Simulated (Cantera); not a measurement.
Standard-state values (1 bar) from the NASA 1993 polynomials, evaluated with Cantera. Values are per mole of reaction as written; species without (g) are pure solids or liquids, kept so even where they would boil at 1 bar. VN, VO: taken at fixed stoichiometry.

2 NO2(g) + 4 V2O3 = 4 V2O4 + N2(g)

```
T (K)  ΔH° (kJ)  ΔS° (J/K)  ΔG° (kJ)  log10 K
-----  --------  ---------  --------  -------
300         [?]        [?]       [?]      [?]
973      -853.0     -140.1    -716.7    38.47
1073     -851.3     -138.4    -702.7    34.21
1173        [?]        [?]       [?]      [?]
1273     -848.9     -136.4    -675.3    27.71
1373        [?]        [?]       [?]      [?]
1473        [?]        [?]       [?]      [?]
1573     -848.9     -136.3    -634.5    21.07
1673     -850.0     -137.0    -620.8    19.38
1773     -851.6     -137.9    -607.0    17.88
```

Complete the blanks.


- 300, ΔH° (kJ): -902.0
- 300, ΔS° (J/K): -267.4
- 300, ΔG° (kJ): -821.8
- 300, log10 K: 143.09
- 1173, ΔH° (kJ): -849.9
- 1173, ΔS° (J/K): -137.2
- 1173, ΔG° (kJ): -689.0
- 1173, log10 K: 30.68
- 1373, ΔH° (kJ): -848.4
- 1373, ΔS° (J/K): -136.0
- 1373, ΔG° (kJ): -661.7
- 1373, log10 K: 25.17
- 1473, ΔH° (kJ): -848.4
- 1473, ΔS° (J/K): -136.0
- 1473, ΔG° (kJ): -648.1
- 1473, log10 K: 22.98
